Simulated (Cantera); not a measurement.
Cantera run:

```python
import numpy as np
import cantera as ct

gas_names = """
    OH TiOCL2 H CL TiCL4 O3 O2
""".split()
cond_names = """
    TiCL2(s) TiO2(ru) TiO2(L) TiCL4(L) TiO(a) TiO(b) TiO(L) TiCL3(s)
""".split()


# ... load() reads the species with a 1 bar reference pressure and builds the phases ...
species = {s.name: s for s in load("nasa_gas.yaml", gas_names) + load("nasa_condensed.yaml", cond_names)}
# Each term lists the table entries of one substance; the one whose range holds T is used.
reactions = {
    'OH(g) + TiCl2 = TiOCl2(g) + H(g)':
        [(-1, ['OH']), (-1, ['TiCL2(s)']), (1, ['TiOCL2']), (1, ['H'])],
    '3 TiO2 + 12 Cl(g) = 3 TiCl4(g) + 2 O3(g)':
        [(-3, ['TiO2(ru)', 'TiO2(L)']), (-12, ['CL']), (3, ['TiCL4']), (2, ['O3'])],
    '6 TiCl4 + 2 TiO = O2(g) + 8 TiCl3':
        [(-6, ['TiCL4(L)']), (-2, ['TiO(a)', 'TiO(b)', 'TiO(L)']), (1, ['O2']), (8, ['TiCL3(s)'])],
}


def pick(names, T):
    return next(species[n] for n in names if species[n].thermo.min_temp <= T <= species[n].thermo.max_temp)


results = []
for label, terms in reactions.items():
    print(label)
    print("     T/K   dH/kJ  dS/(J/K)   dG/kJ   log10 K")
    for T in [423, 448, 473, 498, 523, 548]:
        used = [(nu, pick(names, T)) for nu, names in terms]
        dH = sum(nu * s.thermo.h(T) for nu, s in used) / 1e6
        dS = sum(nu * s.thermo.s(T) for nu, s in used) / 1e3
        dG = dH - T * dS / 1e3
        logK = -dG * 1e6 / (ct.gas_constant * T * np.log(10))
        results.append((label, T, dH, dS, dG, logK, [s.name for _, s in used]))
        print(f"{T:8g} {dH:8.1f} {dS:8.1f} {dG:8.1f} {logK:8.2f}")
```

It prints:

```
OH(g) + TiCl2 = TiOCl2(g) + H(g)
     T/K   dH/kJ  dS/(J/K)   dG/kJ   log10 K
     423    147.7    162.3     79.1    -9.76
     448    147.6    161.9     75.0    -8.75
     473    147.4    161.6     71.0    -7.84
     498    147.2    161.2     66.9    -7.02
     523    147.1    160.9     62.9    -6.28
     548    146.9    160.5     58.9    -5.61
3 TiO2 + 12 Cl(g) = 3 TiCl4(g) + 2 O3(g)
     T/K   dH/kJ  dS/(J/K)   dG/kJ   log10 K
     423   -635.5   -613.6   -376.0    46.43
     448   -637.3   -617.6   -360.6    42.04
     473   -639.0   -621.4   -345.1    38.11
     498   -640.8   -625.0   -329.5    34.56
     523   -642.5   -628.4   -313.9    31.35
     548   -644.3   -631.7   -298.1    28.41
6 TiCl4 + 2 TiO = O2(g) + 8 TiCl3
     T/K   dH/kJ  dS/(J/K)   dG/kJ   log10 K
     423    118.3   -311.6    250.1   -30.88
     448    114.7   -319.9    258.0   -30.08
     473    111.1   -327.7    266.1   -29.38
     498    107.5   -335.1    274.4   -28.78
     523    103.9   -342.1    282.8   -28.25
     548    100.3   -348.8    291.5   -27.78
```

Cantera with NASA thermochemical tables; ideal gases at 1 bar, condensed phases pure. TiO: taken at fixed stoichiometry. Condensed species are held in their standard states even where they would react or evaporate.
